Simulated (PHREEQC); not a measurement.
Part of a PHREEQC output (ion-association model, wateq4f.dat) (species under 1e-09 mol/kgw left out):

```
Initial solution 1.

-----------------------------Solution composition------------------------------

	Elements           Molality       Moles

	F                 1.170e-03   1.170e-03
	N(-3)             8.500e-05   8.500e-05
	Si                3.100e-04   3.100e-04

----------------------------Description of solution----------------------------

                                       pH  =   3.262      Charge balance
                                       pe  =   4.000
                        Activity of water  =   1.000
                 Ionic strength (mol/kgw)  =   6.496e-04
                       Mass of water (kg)  =   1.000e+00
                 Total alkalinity (eq/kg)  =  -1.085e-03
                       Temperature (°C)  =  25.00
                  Electrical balance (eq)  =  -9.396e-15
 Percent error, 100*(Cat-|An|)/(Cat+|An|)  =  -0.00
                               Iterations  =   9
                                  Total H  = 1.110151e+02
                                  Total O  = 5.550745e+01

----------------------------Distribution of species----------------------------

                                               Log       Log       Log    mole V
   Species          Molality    Activity  Molality  Activity     Gamma  cm³/mol

   H+              5.619e-04   5.465e-04    -3.250    -3.262    -0.012      0.00
   H2O             5.551e+01   1.000e+00     1.744    -0.000     0.000     18.07
F             1.170e-03
   F-              6.403e-04   6.219e-04    -3.194    -3.206    -0.013     (0)
   HF              5.097e-04   5.098e-04    -3.293    -3.293     0.000     (0)
   SiF6-2          2.695e-06   2.402e-06    -5.569    -5.619    -0.050     (0)
   HF2-            1.252e-06   1.216e-06    -5.902    -5.915    -0.013     (0)
   H2F2            6.771e-07   6.772e-07    -6.169    -6.169     0.000     (0)
N(-3)         8.500e-05
   NH4+            8.500e-05   8.257e-05    -4.071    -4.083    -0.013     (0)
Si            3.100e-04
   H4SiO4          3.073e-04   3.074e-04    -3.512    -3.512     0.000     (0)
   SiF6-2          2.695e-06   2.402e-06    -5.569    -5.619    -0.050     (0)

------------------------------Saturation indices-------------------------------

  Phase               SI** log IAP   log K(298 K,   1 atm)

  Chalcedony        0.04     -3.51   -3.55  SiO2
  Cristobalite      0.07     -3.51   -3.59  SiO2
  H2(g)           -14.52    -17.67   -3.15  H2
  H2O(g)           -1.51     -0.00    1.51  H2O
  NH3(g)          -11.83    -10.06    1.77  NH3
  O2(g)           -54.14    -57.03   -2.89  O2
  Quartz            0.47     -3.51   -3.98  SiO2
  Silicagel        -0.49     -3.51   -3.02  SiO2
  SiO2(a)          -0.80     -3.51   -2.71  SiO2

**For a gas, SI = log10(fugacity). Fugacity = pressure * phi / 1 atm.
  For ideal gases, phi = 1.
```

Question: What share of the F does its main species hold, and what mean charge does dissolved F carry?

Answer: F- holds 55 % of the F; over all its species the charge per F is -0.55.

Precipitation was switched off in this run. Examples of supersaturated solids here: Quartz (slow to form). Others may be too. SiF6-2 is the database's only silicon fluoride. Rows of some solids may be left out of the saturation table. The pe isn't typed and stays at its default of 4, so the indices of metals, sulfur and redox gases mean little.
